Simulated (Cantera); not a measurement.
Input: 1 mol Si, 1 mol HBr, 0.22 mol H2, held at 0.0133 bar.

These are equilibrium values from Cantera (NASA tables, ideal gas, pure condensed phases), not measurements of a reactor. Candidate condensed phases: Br2, Si; 19 gas species. The tables' values for SiBr3 are old estimates; treat these amounts as uncertain. Rates play no part.

Q: At 1098 K, list the 4 most abundant gas species with their mole fractions, and the condensed phases.

A: H2 0.641, SiBr4 0.186, HBr 0.125, SiBr2 0.0328. Condensed: Si(s).
